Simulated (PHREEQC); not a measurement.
A made-up water analysis in mg/L, 20 °C, pH 6.44, pe 1.2: Na 3.89; K 0.129; Ca 8.63; Mg 0.793; Cl 12.2; S(6) as SO4 1.13; Alkalinity as HCO3 19.1; F 0.00258; Fe(2) 0.176; Ba 2.52.

Valence states are taken as typed.

Computed with PHREEQC (ion-association model, wateq4f.dat).

| Quantity | Result |
|---|---|
| ionic strength | 0.000974 mol/kgw |
| charge-balance error | 2.2 % |

```
species  molality  activity   log γ
-------  --------  --------  ------
Cl-      0.000344  0.000332  -0.015
HCO3-    0.000312  0.000302  -0.015
CO2      0.000264  0.000264   0.000
Ca+2     0.000214  0.000187  -0.060
Na+      0.000169  0.000163  -0.015
Mg+2      3.25e-5   2.83e-5  -0.060
Ba+2      1.82e-5   1.59e-5  -0.060
SO4-2     1.13e-5   9.81e-6  -0.060
K+        3.30e-6   3.18e-6  -0.015
Fe+2      3.06e-6   2.67e-6  -0.059
CaHCO3+   6.83e-7   6.60e-7  -0.015
```

This is a speciation only: nothing precipitates in the calculation. Examples of supersaturated solids here: Barite. Others may be too. Complexes and solids missing from the database can't appear. Fluoro complexes past AlF4- and FeF3 are missing from the database.
